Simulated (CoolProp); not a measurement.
A single-stage vapour-compression cycle with the fluid: evaporating at 211.15 K (dew point), condensing at 265.15 K (bubble point), superheat 5 K, subcooling 8 K, compressor efficiency 0.85, no pressure losses. The same conditions are run with several fluids, on thermodynamics alone (safety and materials aside).

Computed with CoolProp (reference Helmholtz-energy equation of state of each fluid (R1234yf: Lemmon 2022; dimethyl ether: Wu 2011; R1123: Akasaka 2020; R125: Lemmon 2005; ethylene: Smukala 2000; R152A: Outcalt 1996)).

| fluid | cooling COP | pressure ratio | discharge temperature (K) | refrigerating effect (kJ/kg) | volumetric capacity (kJ/m³) |
|---|---|---|---|---|---|
| R1234yf | 2.80 | 12.8 | 286.2 | 146 | 174 |
| dimethyl ether | 2.85 | 13.9 | 325.3 | 410 | 152 |
| R1123 | 2.73 | 8.75 | 305.5 | 168 | 773 |
| R125 | 2.73 | 10.6 | 287.0 | 122 | 406 |
| ethylene | 2.32 | 4.85 | 321.7 | 284 | 3530 |
| R152A | 2.83 | 14.9 | 327.2 | 292 | 143 |
